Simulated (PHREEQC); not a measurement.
Predominance of As at 40 °C: total As 0.0007 mol/kgw, in an inert sodium salt; pH is set by adding NaOH or an inert acid, and the ionic strength runs from 0.10 to 0.56 mol/kgw over the map. No CO2 enters from the air. The second axis is pe, inside the stability field of water, with full redox equilibrium. Solids allowed: Arsenolite, As_native. Others were left out.  Each point names the form that holds most of the As.

All values are PHREEQC results (ion-association model, wateq4f.dat), not measurements.

Task: At pe = 8, how does the predominant form change with pH (grid from 1 to 11, step 1)?

Result: H3AsO3 (aq) at pH 1; H3AsO4 (aq) at pH 2; H2AsO4- at pH 3 to 6; HAsO4-2 at pH 7 to 10; AsO4-3 at pH 11.

Task: At pe = -8.5, how does the predominant form change with pH (grid from 9 to 13, step 1)?

Result: As_native (solid) at pH 9 to 10; H2AsO3- at pH 11; AsO4-3 at pH 12 to 13.

Phases and species missing from the database can't appear, and slow reactions may keep a real system off this map. Constants without temperature data keep their 25 °C values here.
